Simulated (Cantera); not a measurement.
A closed system holds: 1 mol CO, 0.17 mol NH3, at 1700 K and 7.00 bar.

Cantera equilibrium calculation (NASA polynomials, part measured and part estimated; ideal gas, pure solids and liquids). Candidate condensed phases: C, C6H6, C7H8, C8H18, H2O; 136 gas species. Equilibrium is a limit: real reactors are often held back by kinetics, nucleation or transport.

Base state: CO 0.746, H2 0.189, N2 0.0633, CO2 0.000550, H2O 0.000477, HCN 0.000401, CH4 0.000275, H 2.42e-5 (mole fractions); condensed: C(graphite).

Problem. What changes in the equilibrium state with this change: 0.48 mol CH4 added?

Solution. 
```
species             before     after
----------------  --------  --------
H2                   0.189     0.525
CO                   0.746     0.435
N2                  0.0633    0.0368
CH4               0.000275   0.00211
NH3                5.28e-6   1.86e-5
CO2               0.000550  0.000187
C2H2 (acetylene)   1.39e-5   3.85e-5
H                  2.42e-5   4.03e-5
C(graphite), mol  0.000412     0.476
```

Problem. What changes in the equilibrium state with this change: NH3 from 0.17 to 0.11 mol?

Solution. 
| species | before | after |
|---|---|---|
| CO | 0.746 | 0.819 |
| H2 | 0.189 | 0.135 |
| N2 | 0.0633 | 0.0450 |
| CH4 | 0.000275 | 0.000139 |
| HCN | 0.000401 | 0.000285 |
| C(graphite), mol | 0.000412 | 0.000708 |
